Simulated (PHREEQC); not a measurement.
Part of a PHREEQC output (ion-association model, wateq4f.dat) (species under 1e-09 mol/kgw left out):

```
Initial solution 1.

-----------------------------Solution composition------------------------------

	Elements           Molality       Moles

	Cl                3.300e-03   3.300e-03
	Mn(2)             3.400e-05   3.400e-05
	S(6)              3.400e-05   3.400e-05

----------------------------Description of solution----------------------------

                                       pH  =   2.508      Charge balance
                                       pe  =   4.000
                        Activity of water  =   1.000
                 Ionic strength (mol/kgw)  =   3.421e-03
                       Mass of water (kg)  =   1.000e+00
                 Total alkalinity (eq/kg)  =  -3.300e-03
                       Temperature (°C)  =  25.00
                  Electrical balance (eq)  =   5.311e-15
 Percent error, 100*(Cat-|An|)/(Cat+|An|)  =   0.00
                               Iterations  =   8
                                  Total H  = 1.110157e+02
                                  Total O  = 5.550635e+01

----------------------------Distribution of species----------------------------

                                               Log       Log       Log    mole V
   Species          Molality    Activity  Molality  Activity     Gamma  cm³/mol

   H+              3.293e-03   3.106e-03    -2.482    -2.508    -0.025      0.00
   H2O             5.551e+01   9.999e-01     1.744    -0.000     0.000     18.07
Cl            3.300e-03
   Cl-             3.300e-03   3.094e-03    -2.482    -2.509    -0.028     (0)
   MnCl+           3.519e-07   3.306e-07    -6.454    -6.481    -0.027     (0)
Mn(2)         3.400e-05
   Mn+2            3.355e-05   2.622e-05    -4.474    -4.581    -0.107     (0)
   MnCl+           3.519e-07   3.306e-07    -6.454    -6.481    -0.027     (0)
   MnSO4           9.830e-08   9.838e-08    -7.007    -7.007     0.000     (0)
S(6)          3.400e-05
   SO4-2           2.712e-05   2.110e-05    -4.567    -4.676    -0.109     (0)
   HSO4-           6.786e-06   6.370e-06    -5.168    -5.196    -0.027     (0)
   MnSO4           9.830e-08   9.838e-08    -7.007    -7.007     0.000     (0)

------------------------------Saturation indices-------------------------------

  Phase               SI** log IAP   log K(298 K,   1 atm)

  Birnessite      -30.15     13.45   43.60  MnO2
  H2(g)           -13.02    -16.17   -3.15  H2
  H2O(g)           -1.51     -0.00    1.51  H2O
  Hausmannite     -46.71     14.32   61.03  Mn3O4
  Manganite       -18.40      6.94   25.34  MnOOH
  MnCl2:4H2O      -12.31     -9.60    2.71  MnCl2:4H2O
  MnSO4           -11.93     -9.26    2.67  MnSO4
  Nsutite         -29.11     13.45   42.56  MnO2
  O2(g)           -57.16    -60.05   -2.89  O2
  Pyrochroite     -14.77      0.43   15.20  Mn(OH)2
  Pyrolusite      -27.93     13.45   41.38  MnO2

**For a gas, SI = log10(fugacity). Fugacity = pressure * phi / 1 atm.
  For ideal gases, phi = 1.
```

What share of the Mn does its main species hold, and what mean charge does dissolved Mn carry?

Mn+2 holds 99 % of the Mn; over all its species the charge per Mn is 1.98.

Precipitation was switched off in this run. Rows of some solids may be left out of the saturation table. The pe isn't typed and stays at its default of 4, so the indices of metals, sulfur and redox gases mean little.
